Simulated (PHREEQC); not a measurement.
Part of a PHREEQC output (ion-association model, wateq4f.dat) (species under 1e-09 mol/kgw left out):

```
Initial solution 1.

-----------------------------Solution composition------------------------------

	Elements           Molality       Moles

	C(4)              8.800e-03   8.800e-03
	Cl                4.100e-04   4.100e-04
	K                 4.100e-04   4.100e-04
	Mn(2)             1.400e-03   1.400e-03
	Ni                6.100e-02   6.100e-02
	S(6)              6.240e-02   6.240e-02

----------------------------Description of solution----------------------------

                                       pH  =   4.147      Charge balance
                                       pe  =   4.000
                        Activity of water  =   0.998
                 Ionic strength (mol/kgw)  =   1.446e-01
                       Mass of water (kg)  =   1.000e+00
                 Total alkalinity (eq/kg)  =   9.557e-15
                       Total CO2 (mol/kg)  =   8.800e-03
                       Temperature (°C)  =  20.00
                  Electrical balance (eq)  =   8.681e-12
 Percent error, 100*(Cat-|An|)/(Cat+|An|)  =   0.00
                               Iterations  =  10
                                  Total H  = 1.110128e+02
                                  Total O  = 5.577360e+01

----------------------------Distribution of species----------------------------

                                               Log       Log       Log    mole V
   Species          Molality    Activity  Molality  Activity     Gamma  cm³/mol

   H+              8.781e-05   7.127e-05    -4.056    -4.147    -0.091      0.00
   H2O             5.551e+01   9.982e-01     1.744    -0.001     0.000     18.05
C(4)          8.800e-03
   CO2             8.616e-03   8.908e-03    -2.065    -2.050     0.014     (0)
   NiHCO3+         1.117e-04   8.527e-05    -3.952    -4.069    -0.117     (0)
   HCO3-           6.748e-05   5.179e-05    -4.171    -4.286    -0.115     (0)
   NiCO3           2.618e-06   2.706e-06    -5.582    -5.568     0.014     (0)
   MnHCO3+         1.836e-06   1.398e-06    -5.736    -5.855    -0.118     (0)
Cl            4.100e-04
   Cl-             3.980e-04   2.938e-04    -3.400    -3.532    -0.132     (0)
   NiCl+           1.154e-05   8.804e-06    -4.938    -5.055    -0.117     (0)
   MnCl+           4.763e-07   3.625e-07    -6.322    -6.441    -0.118     (0)
   NiCl2           9.085e-09   9.392e-09    -8.042    -8.027     0.014     (0)
K             4.100e-04
   K+              3.819e-04   2.819e-04    -3.418    -3.550    -0.132     (0)
   KSO4-           2.814e-05   2.159e-05    -4.551    -4.666    -0.115     (0)
Mn(2)         1.400e-03
   Mn+2            8.345e-04   3.029e-04    -3.079    -3.519    -0.440     (0)
   MnSO4           5.632e-04   5.822e-04    -3.249    -3.235     0.014     (0)
   MnHCO3+         1.836e-06   1.398e-06    -5.736    -5.855    -0.118     (0)
   MnCl+           4.763e-07   3.625e-07    -6.322    -6.441    -0.118     (0)
Ni            6.100e-02
   Ni+2            3.517e-02   1.193e-02    -1.454    -1.923    -0.470     (0)
   NiSO4           2.565e-02   2.652e-02    -1.591    -1.576     0.014     (0)
   NiHCO3+         1.117e-04   8.527e-05    -3.952    -4.069    -0.117     (0)
   Ni(SO4)2-2      5.226e-05   1.772e-05    -4.282    -4.751    -0.470     (0)
   NiCl+           1.154e-05   8.804e-06    -4.938    -5.055    -0.117     (0)
   NiCO3           2.618e-06   2.706e-06    -5.582    -5.568     0.014     (0)
   NiOH+           2.114e-08   1.613e-08    -7.675    -7.792    -0.117     (0)
   NiCl2           9.085e-09   9.392e-09    -8.042    -8.027     0.014     (0)
S(6)          6.240e-02
   SO4-2           3.595e-02   1.191e-02    -1.444    -1.924    -0.480     (0)
   NiSO4           2.565e-02   2.652e-02    -1.591    -1.576     0.014     (0)
   MnSO4           5.632e-04   5.822e-04    -3.249    -3.235     0.014     (0)
   HSO4-           9.851e-05   7.417e-05    -4.007    -4.130    -0.123     (0)
   Ni(SO4)2-2      5.226e-05   1.772e-05    -4.282    -4.751    -0.470     (0)
   KSO4-           2.814e-05   2.159e-05    -4.551    -4.666    -0.115     (0)

------------------------------Saturation indices-------------------------------

  Phase               SI** log IAP   log K(293 K,   1 atm)

  Birnessite      -22.53     21.07   43.60  MnO2
  Bunsenite        -6.38      6.37   12.75  NiO
  CO2(g)           -0.64     -2.05   -1.41  CO2
  H2(g)           -16.29    -19.42   -3.13  H2
  H2O(g)           -1.64     -0.00    1.64  H2O
  Hausmannite     -31.67     30.62   62.29  Mn3O4
  Manganite       -12.42     12.92   25.34  MnOOH
  MnCl2:4H2O      -13.08    -10.59    2.49  MnCl2:4H2O
  MnSO4            -8.31     -5.44    2.86  MnSO4
  Morenosite       -1.46     -3.85   -2.40  NiSO4:7H2O
  Ni(OH)2          -4.05      6.37   10.42  Ni(OH)2
  Ni4(OH)6SO4     -16.74     15.26   32.00  Ni4(OH)6SO4
  Nsutite         -21.50     21.07   42.56  MnO2
  O2(g)           -52.32    -55.18   -2.85  O2
  Pyrochroite     -10.43      4.77   15.20  Mn(OH)2
  Pyrolusite      -21.13     21.07   42.19  MnO2
  Retgersite       -1.80     -3.85   -2.05  NiSO4:6H2O
  Rhodochrosite    -2.92    -14.03  -11.11  MnCO3
  Rhodochrosite(d)  -3.64    -14.03  -10.39  MnCO3

**For a gas, SI = log10(fugacity). Fugacity = pressure * phi / 1 atm.
  For ideal gases, phi = 1.
```

Problem. What share of the Ni does its main species hold, and what mean charge does dissolved Ni carry?

Solution. Ni+2 holds 58 % of the Ni; over all its species the charge per Ni is 1.15.

This is a speciation only: nothing precipitates in the calculation. Rows of some solids may be left out of the saturation table. The pe isn't typed and stays at its default of 4, so the indices of metals, sulfur and redox gases mean little.
